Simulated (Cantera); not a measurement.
An isothermal, constant-pressure homogeneous reactor starts with CH₂O : O₂ : N₂ = 0.0086 : 0.047 : 1 (molar parts), equivalence ratio 0.18, at 1025 K and 1000000 Pa. Integrator tolerance rtol = 1e-08.

Model: GRI-Mech 3.0 (53 species, 325 reactions), integrated in Cantera.

Q: What does this change do: 0.054 parts CH4 added?

A: 
| quantity | before | after |
|---|---|---|
| x(CH₂O) at 4.00 s | <1e-12 (gas-phase equilibrium <1e-12) | 1.27e-6 (gas-phase equilibrium 1.53e-8) |
| x(O₂) at 4.00 s | 0.0367 (gas-phase equilibrium 0.0364) | 3.44e-5 (gas-phase equilibrium <1e-12) |
| x(C₂H₄) at 4.00 s | <1e-12 (gas-phase equilibrium <1e-12) | 0.000826 (gas-phase equilibrium 4.37e-9) |
| x(OH) at 4.00 s | 1.01e-8 (gas-phase equilibrium 1.92e-8) | 1.49e-11 (gas-phase equilibrium <1e-12) |
| x(CO₂) at 4.00 s | 0.00756 (gas-phase equilibrium 0.00815) | 0.00741 (gas-phase equilibrium 0.0140) |
| x(H₂O₂) at 4.00 s | 3.28e-8 (gas-phase equilibrium 1.89e-11) | 4.51e-10 (gas-phase equilibrium <1e-12) |
The temperature is held fixed by assumption; the heat of reaction is taken as removed at once.
